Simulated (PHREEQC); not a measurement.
Part of a PHREEQC output (ion-association model, wateq4f.dat) (species under 1e-09 mol/kgw left out):

```
Initial solution 1.

-----------------------------Solution composition------------------------------

	Elements           Molality       Moles

	As(5)             6.500e-02   6.500e-02
	Ca                2.500e-03   2.500e-03
	Cs                2.200e-02   2.200e-02
	N(5)              5.000e-03   5.000e-03
	Na                1.300e-01   1.300e-01
	S(6)              1.100e-02   1.100e-02

----------------------------Description of solution----------------------------

                                       pH  =   8.632      Charge balance
                                       pe  =   4.000
                        Activity of water  =   0.996
                 Ionic strength (mol/kgw)  =   2.311e-01
                       Mass of water (kg)  =   1.000e+00
                 Total alkalinity (eq/kg)  =   6.500e-02
                       Temperature (°C)  =  60.00
                  Electrical balance (eq)  =  -2.446e-10
 Percent error, 100*(Cat-|An|)/(Cat+|An|)  =  -0.00
                               Iterations  =   6
                                  Total H  = 1.110776e+02
                                  Total O  = 5.582528e+01

----------------------------Distribution of species----------------------------

                                               Log       Log       Log    mole V
   Species          Molality    Activity  Molality  Activity     Gamma  cm³/mol

   OH-             5.831e-05   3.961e-05    -4.234    -4.402    -0.168     (0)
   H+              2.988e-09   2.334e-09    -8.525    -8.632    -0.107      0.00
   H2O             5.551e+01   9.960e-01     1.744    -0.002     0.000     18.32
As(5)         6.500e-02
   HAsO4-2         6.363e-02   1.762e-02    -1.196    -1.754    -0.558     (0)
   H2AsO4-         7.151e-04   5.188e-04    -3.146    -3.285    -0.139     (0)
   AsO4-3          6.568e-04   3.655e-05    -3.183    -4.437    -1.254     (0)
Ca            2.500e-03
   Ca+2            2.146e-03   6.136e-04    -2.668    -3.212    -0.544     (0)
   CaSO4           3.537e-04   3.730e-04    -3.451    -3.428     0.023     (0)
   CaOH+           5.910e-08   4.345e-08    -7.228    -7.362    -0.134     (0)
Cs            2.200e-02
   Cs+             2.200e-02   1.596e-02    -1.658    -1.797    -0.139     (0)
N(5)          5.000e-03
   NO3-            5.000e-03   3.326e-03    -2.301    -2.478    -0.177     (0)
Na            1.300e-01
   Na+             1.282e-01   9.238e-02    -0.892    -1.034    -0.142     (0)
   NaSO4-          1.775e-03   1.284e-03    -2.751    -2.891    -0.140     (0)
S(6)          1.100e-02
   SO4-2           8.872e-03   2.274e-03    -2.052    -2.643    -0.591     (0)
   NaSO4-          1.775e-03   1.284e-03    -2.751    -2.891    -0.140     (0)
   CaSO4           3.537e-04   3.730e-04    -3.451    -3.428     0.023     (0)
   HSO4-           1.726e-09   1.215e-09    -8.763    -8.915    -0.152     (0)

------------------------------Saturation indices-------------------------------

  Phase               SI** log IAP   log K(333 K,   1 atm)

  As2O5(cr)       -26.61    -18.97    7.65  As2O5
  Ca3(AsO4)2:4w     0.39    -18.52  -18.91  Ca3(AsO4)2:4H2O
  Gypsum           -1.20     -5.86   -4.65  CaSO4:2H2O
  H2(g)           -25.26    -28.55   -3.29  H2
  H2O(g)           -0.70     -0.00    0.70  H2O
  Mirabilite       -5.08     -4.73    0.35  Na2SO4:10H2O
  O2(g)           -22.11    -25.18   -3.06  O2
  Portlandite      -6.36     14.05   20.41  Ca(OH)2
  Thenardite       -4.49     -4.71   -0.22  Na2SO4

**For a gas, SI = log10(fugacity). Fugacity = pressure * phi / 1 atm.
  For ideal gases, phi = 1.
```

### Question
What share of the Na does its main species hold, and what mean charge does dissolved Na carry?

### Answer
Na+ holds 99 % of the Na; over all its species the charge per Na is 0.97.

No solid was allowed to form. At this temperature some constants are extrapolated from 25 °C, and those without enthalpy data are left unchanged. The database has no arsenate complexes of Ca. Rows of some solids may be left out of the saturation table. The pe isn't typed and stays at its default of 4, so the indices of metals, sulfur and redox gases mean little. Solids whose constants lack an enthalpy keep their 25 °C log K in the table.
